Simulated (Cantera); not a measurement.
A Cantera script and its output.

```python
import numpy as np
import cantera as ct

gas = ct.Solution("gri30.yaml")


def delay(T, t_max=10):
    gas.TPX = T, 3600000, {'CH4': 1, 'O2': 3.7, 'N2': 13.9}
    reactor = ct.IdealGasConstPressureReactor(gas, clone=False)
    net = ct.ReactorNet([reactor])
    net.rtol, net.atol = 1e-8, 1e-16
    while net.time < t_max:
        t_old, T_old = net.time, reactor.T
        net.step()
        if reactor.T > T + 400:  # ignition: a rise of 400 K
            return t_old + (T + 400 - T_old) / (reactor.T - T_old) * (net.time - t_old)
    return np.nan


taus = []
for T in [1100, 1175, 1250, 1325, 1400]:
    taus.append(delay(T))
    print(f"T0 = {T:6g} K   tau = {taus[-1]:.4e} s")

# d ln(tau) / d ln(k), from doubling and halving each rate constant
T, sens = 1400, []
for i in range(gas.n_reactions):
    gas.set_multiplier(2.0, i)
    up = delay(T)
    gas.set_multiplier(0.5, i)
    down = delay(T)
    gas.set_multiplier(1.0, i)
    sens.append((np.log(up / down) / np.log(4.0), gas.reaction(i).equation))
sens.sort(key=lambda x: -abs(x[0]))
print(f"sensitivities at {T} K")
for s, eq in sens[:10]:
    print(f"{s:8.3f}  {eq}")
```

Output:

```
T0 =   1100 K   tau = 3.9695e-03 s
T0 =   1175 K   tau = 1.3876e-03 s
T0 =   1250 K   tau = 5.5569e-04 s
T0 =   1325 K   tau = 2.4677e-04 s
T0 =   1400 K   tau = 1.1857e-04 s
sensitivities at 1400 K
  -0.516  CH3 + HO2 <=> CH3O + OH
   0.486  2 CH3 (+M) <=> C2H6 (+M)
  -0.387  CH3 + O2 <=> CH3O + O
  -0.226  CH2O + O2 <=> HCO + HO2
  -0.215  H + O2 <=> O + OH
  -0.178  CH3 + O2 <=> CH2O + OH
   0.169  2 HO2 <=> H2O2 + O2
   0.153  CH4 + H <=> CH3 + H2
  -0.085  CH2O + OH <=> H2O + HCO
  -0.068  CH2O + CH3 <=> CH4 + HCO
```

Detailed kinetics in Cantera: GRI-Mech 3.0 (53 species, 325 reactions). The pressure lies above the range GRI-Mech 3.0 was tuned for (to about 10 atm).
